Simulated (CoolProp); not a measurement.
Vapour-liquid equilibrium of R134a (1) + CF3OCH3 (HFE-143m) (2) at 553 kPa; x and y are mole fractions of (1).

Values from CoolProp's multi-fluid Helmholtz-energy mixture model, Tillner-Roth 1994 and Akasaka 2012; pair parameters Bell 2016.

Question: Give the bubble temperature and the first vapour's composition at x = 0.275, 0.425, 0.575. Is there an azeotrope?

Answer: x = 0.275: 21.8 °C, y = 0.305; x = 0.425: 21.0 °C, y = 0.456; x = 0.575: 20.4 °C, y = 0.602. No azeotrope shows between x = 0.05 and 0.95.

Pair parameters are fitted to limited data, so mixtures are less certain than the pure fluids.
